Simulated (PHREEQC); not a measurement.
PHREEQC input (ion-association model, wateq4f.dat):

```
SOLUTION_MASTER_SPECIES
  Tma  Tma+  0  Tma  74.145  # tetramethylammonium, taken as a free cation
SOLUTION_SPECIES
  Tma+ = Tma+
    -log_k 0
    -gamma 4.0 0
SOLUTION 1
  temp 43
  units mmol/kgw
  pH 7 charge
  F 302.231
  Tma 0.031
  Si 50
  N(-3) 100
  Cl 6.15
END
```

Output:

```
Initial solution 1.

-----------------------------Solution composition------------------------------

	Elements           Molality       Moles

	Cl                6.150e-03   6.150e-03
	F                 3.022e-01   3.022e-01
	N(-3)             1.000e-01   1.000e-01
	Si                5.000e-02   5.000e-02
	Tma               3.100e-05   3.100e-05

----------------------------Description of solution----------------------------

                                       pH  =   2.364      Charge balance
                                       pe  =   4.000
                        Activity of water  =   0.997
                 Ionic strength (mol/kgw)  =   1.545e-01
                       Mass of water (kg)  =   1.000e+00
                 Total alkalinity (eq/kg)  =  -2.083e-01
                       Temperature (°C)  =  43.00
                  Electrical balance (eq)  =   1.415e-11
 Percent error, 100*(Cat-|An|)/(Cat+|An|)  =   0.00
                               Iterations  =   9
                                  Total H  = 1.114279e+02
                                  Total O  = 5.550977e+01

----------------------------Distribution of species----------------------------

                                               Log       Log       Log    mole V
   Species          Molality    Activity  Molality  Activity     Gamma  cm³/mol

   H+              5.383e-03   4.322e-03    -2.269    -2.364    -0.095      0.00
   OH-             1.111e-11   8.002e-12   -10.954   -11.097    -0.142     (0)
   H2O             5.551e+01   9.971e-01     1.744    -0.001     0.000     18.18
Cl            6.150e-03
   Cl-             6.150e-03   4.455e-03    -2.211    -2.351    -0.140     (0)
F             3.022e-01
   SiF6-2          4.911e-02   1.546e-02    -1.309    -1.811    -0.502     (0)
   HF              6.377e-03   6.608e-03    -2.195    -2.180     0.015     (0)
   F-              1.012e-03   7.290e-04    -2.995    -3.137    -0.142     (0)
   H2F2            5.615e-05   5.818e-05    -4.251    -4.235     0.015     (0)
   HF2-            2.840e-05   2.046e-05    -4.547    -4.689    -0.142     (0)
H(0)          2.155e-16
   H2              1.078e-16   1.117e-16   -15.968   -15.952     0.015     (0)
N(-3)         1.000e-01
   NH4+            1.000e-01   7.511e-02    -1.000    -1.124    -0.124     (0)
   NH3             3.275e-08   3.275e-08    -7.485    -7.485     0.000     (0)
O(0)          0.000e+00
   O2              0.000e+00   0.000e+00   -55.016   -55.000     0.015     (0)
Si            5.000e-02
   SiF6-2          4.911e-02   1.546e-02    -1.309    -1.811    -0.502     (0)
   H4SiO4          8.879e-04   9.200e-04    -3.052    -3.036     0.015     (0)
   H3SiO4-         7.512e-11   5.490e-11   -10.124   -10.260    -0.136     (0)
   H2SiO4-2        7.597e-21   2.478e-21   -20.119   -20.606    -0.487     (0)
Tma           3.100e-05
   Tma+            3.100e-05   2.265e-05    -4.509    -4.645    -0.136     (0)

------------------------------Saturation indices-------------------------------

  Phase               SI** log IAP   log K(316 K,   1 atm)

  Chalcedony        0.32     -3.03   -3.35  SiO2
  Cristobalite      0.32     -3.03   -3.36  SiO2
  H2(g)           -12.73    -15.95   -3.22  H2
  H2O(g)           -1.07     -0.00    1.07  H2O
  NH3(g)           -8.91     -7.48    1.43  NH3
  O2(g)           -52.00    -55.00   -3.00  O2
  Quartz            0.70     -3.03   -3.73  SiO2
  Silicagel        -0.20     -3.03   -2.83  SiO2
  SiO2(a)          -0.46     -3.03   -2.57  SiO2

**For a gas, SI = log10(fugacity). Fugacity = pressure * phi / 1 atm.
  For ideal gases, phi = 1.
```

This is a speciation only: nothing precipitates in the calculation. Examples of supersaturated solids here: Quartz (slow to form), Chalcedony (slow to form). Others may be too. (CH3)4N+ isn't in the database: it is added as a free cation with an ion size of 4 Å. At this temperature some constants are extrapolated from 25 °C, and those without enthalpy data are left unchanged. SiF6-2 is the database's only silicon fluoride. Rows of some solids may be left out of the saturation table. The pe isn't typed and stays at its default of 4, so the indices of metals, sulfur and redox gases mean little. Solids whose constants lack an enthalpy keep their 25 °C log K in the table.
